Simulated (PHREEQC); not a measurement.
KI is added in steps, without added water, to 1 kg of water holding 0.053 mol/kgw CdSO4, 9.2e-05 mol/kgw NaCl and 0.00014 mol/kgw HCl, at 25 °C. O2 is buffered at 0.21 atm. CO2 is held at log p = -3.4 (atm). Only these solids could form: Cd(OH)2, Otavite, CdOHCl, Halite, Mirabilite, Nahcolite, Natron.

Base run: PHREEQC, ion-association model, wateq4f.dat. Each further column changes one thing. The table gives KSO4- (mol/kgw).

```csv
KI added (mol),base,all activity coefficients set to 1,Davies equation for every ion,Debye-Hückel limiting law
0,0,0,0,0
0.006667,0.000349,0.000464,0.000360,0.000249
0.01333,0.000720,0.00102,0.000745,0.000498
0.02,0.00111,0.00165,0.00115,0.000745
0.02333,0.00131,0.00200,0.00136,0.000868
0.03,0.00172,0.00273,0.00179,0.00111
0.03667,0.00215,0.00353,0.00224,0.00135
0.04333,0.00259,0.00437,0.00270,0.00158
0.05,0.00303,0.00526,0.00317,0.00181
0.05667,0.00348,0.00619,0.00365,0.00203
0.06,0.00371,0.00666,0.00389,0.00214
0.06667,0.00417,0.00763,0.00438,0.00236
0.07333,0.00462,0.00861,0.00487,0.00256
0.08,0.00508,0.00962,0.00537,0.00276
```
